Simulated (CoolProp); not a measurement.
Vapour-liquid equilibrium of R134a (1) + CF3OCH3 (HFE-143m) (2) at 1980 kPa; x and y are mole fractions of (1).

Values from CoolProp's multi-fluid Helmholtz-energy mixture model, Tillner-Roth 1994 and Akasaka 2012; pair parameters Bell 2016.

| x | bubble temperature, mixture model (°C) | bubble temperature, Raoult's law (°C) | y, mixture model | y, Raoult's law |
|---|---|---|---|---|
| 0.05 | 74.1 | 74.2 | 0.056 | 0.059 |
| 0.2 | 72.6 | 73.0 | 0.219 | 0.228 |
| 0.35 | 71.3 | 71.8 | 0.374 | 0.389 |
| 0.5 | 70.1 | 70.6 | 0.524 | 0.542 |
| 0.65 | 69.1 | 69.5 | 0.670 | 0.687 |
| 0.8 | 68.1 | 68.4 | 0.813 | 0.825 |
| 0.95 | 67.3 | 67.4 | 0.953 | 0.957 |

The largest gap from Raoult's law is -0.5 K in bubble temperature, at x = 0.5. No azeotrope shows between x = 0.05 and 0.95.

Pair parameters are fitted to limited data, so mixtures are less certain than the pure fluids.
